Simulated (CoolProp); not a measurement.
R1234yf at 336.98 K and 2.87 MPa flows at 1.5 m/s in a round tube of 4.6 mm bore and 15 µm roughness, fully developed (64/Re and Nu = 3.66 if laminar; Colebrook and Gnielinski if turbulent). Each further row changes one setting.

Values from CoolProp's reference Helmholtz-energy equation of state, Lemmon 2022.

```json
[
 {"case": "as stated", "Reynolds number": "69700", "Darcy friction factor": "0.0285", "pressure drop (Pa/m)": "6570", "heat-transfer coefficient (W/(m² K))": "4590", "mass flow (kg/h)": "84.6"},
 {"case": "velocity 3 m/s", "Reynolds number": "139000", "Darcy friction factor": "0.0277", "pressure drop (Pa/m)": "25500", "heat-transfer coefficient (W/(m² K))": "9040", "mass flow (kg/h)": "169"},
 {"case": "diameter 9.2 mm", "Reynolds number": "139000", "Darcy friction factor": "0.0236", "pressure drop (Pa/m)": "2720", "heat-transfer coefficient (W/(m² K))": "3980", "mass flow (kg/h)": "338"}
]
```

Viscosity comes from a separate model (Bell 2016), an estimate that may be off by 10 % or more. Thermal conductivity comes from a separate model (Perkins 2011).
